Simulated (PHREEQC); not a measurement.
PHREEQC input (Pitzer model, pitzer.dat):

```
SOLUTION 1
  temp 15
  units mol/kgw
  pH 7 charge
  S(6) 0.0033
  Cl 0.491
  Ca 0.21
  K 0.071
END
```

Output:

```
Initial solution 1.

-----------------------------Solution composition------------------------------

	Elements           Molality       Moles

	Ca                2.100e-01   2.100e-01
	Cl                4.910e-01   4.910e-01
	K                 7.100e-02   7.100e-02
	S(6)              3.300e-03   3.300e-03

----------------------------Description of solution----------------------------

                                       pH  =   2.272      Charge balance
                                       pe  =   4.000
    Specific Conductance (µS/cm,  15°C)  = 32959
                        Density (g/cm³)  =   1.02169
                               Volume (L)  =   1.00708
                        Activity of water  =   0.988
                 Ionic strength (mol/kgw)  =   7.107e-01
                       Mass of water (kg)  =   1.000e+00
                 Total alkalinity (eq/kg)  =  -6.600e-03
                       Temperature (°C)  =  15.00
                  Electrical balance (eq)  =  -6.643e-13
 Percent error, 100*(Cat-|An|)/(Cat+|An|)  =  -0.00
                               Iterations  =  20
                         Gamma iterations  =   4
                      Osmotic coefficient  =   0.87248
                         Density of water  =   0.99910
                                  Total H  = 1.110190e+02
                                  Total O  = 5.551942e+01

----------------------------Distribution of species----------------------------

                                                    MacInnes  MacInnes
                                MacInnes       Log       Log       Log    mole V
   Species          Molality    Activity  Molality  Activity     Gamma  cm³/mol

   H+              6.495e-03   5.351e-03    -2.187    -2.272    -0.084      0.00
   OH-             2.328e-12   8.374e-13   -11.633   -12.077    -0.444     -3.15
   H2O             5.551e+01   9.878e-01     1.744    -0.005     0.000     18.03
Ca            2.100e-01
   Ca+2            2.100e-01   5.393e-02    -0.678    -1.268    -0.590    -16.98
Cl            4.910e-01
   Cl-             4.910e-01   3.057e-01    -0.309    -0.515    -0.206     18.38
K             7.100e-02
   K+              7.100e-02   4.737e-02    -1.149    -1.324    -0.176      9.33
S(6)          3.300e-03
   SO4-2           3.195e-03   1.850e-04    -2.495    -3.733    -1.237     17.11
   HSO4-           1.047e-04   7.180e-05    -3.980    -4.144    -0.164     40.12

------------------------------Saturation indices-------------------------------

  Phase               SI** log IAP   log K(288 K,   1 atm)

  Arcanite         -4.36     -6.38   -2.02  K2SO4
  Goergeyite       -1.39    -31.39  -30.00  K2Ca5(SO4)6H2O
  Gypsum           -0.41     -5.01   -4.60  CaSO4:2H2O
  H2O(g)           -1.77     -0.01    1.77  H2O
  Misenite        -39.55    -50.35  -10.81  K8H6(SO4)7
  Portlandite     -20.23    -25.42   -5.19  Ca(OH)2
  Sylvite          -2.62     -1.84    0.78  KCl
  Syngenite        -5.16    -11.39   -6.23  K2Ca(SO4)2:H2O

**For a gas, SI = log10(fugacity). Fugacity = pressure * phi / 1 atm.
  For ideal gases, phi = 1.
```

This is a speciation only: nothing precipitates in the calculation. Rows of some solids may be left out of the saturation table. The pe isn't typed and stays at its default of 4, so the indices of metals, sulfur and redox gases mean little. Solids whose constants lack an enthalpy keep their 25 °C log K in the table.
